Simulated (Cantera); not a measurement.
Source: NASA polynomial tables (part measured, part estimated), evaluated in Cantera. Values are per mole of reaction as written; species without (g) are pure solids or liquids, kept so even where they would boil at 1 bar.

2 NO2(g) + Cr2O3 → 2 CrO3(g) + N2O(g), with ΔH° = 562.5 kJ and ΔS° = 192.0 J/K at 300 K.

Task: How far is the shortcut ΔG° ≈ ΔH°(300 K) − T·ΔS°(300 K) from the full temperature-dependent value at 575, 600, 625, 650, 675 K?

Result: 
```json
[
 {"T (K)": "575", "shortcut (kJ)": "452.1", "full (kJ)": "455.1", "difference (kJ)": "-3.0", "difference in log10 K": "0.27"},
 {"T (K)": "600", "shortcut (kJ)": "447.3", "full (kJ)": "450.7", "difference (kJ)": "-3.4", "difference in log10 K": "0.30"},
 {"T (K)": "625", "shortcut (kJ)": "442.5", "full (kJ)": "446.4", "difference (kJ)": "-3.9", "difference in log10 K": "0.32"},
 {"T (K)": "650", "shortcut (kJ)": "437.7", "full (kJ)": "442.0", "difference (kJ)": "-4.4", "difference in log10 K": "0.35"},
 {"T (K)": "675", "shortcut (kJ)": "432.9", "full (kJ)": "437.7", "difference (kJ)": "-4.9", "difference in log10 K": "0.38"}
]
```
The shortcut ignores the heat-capacity change of the reaction.
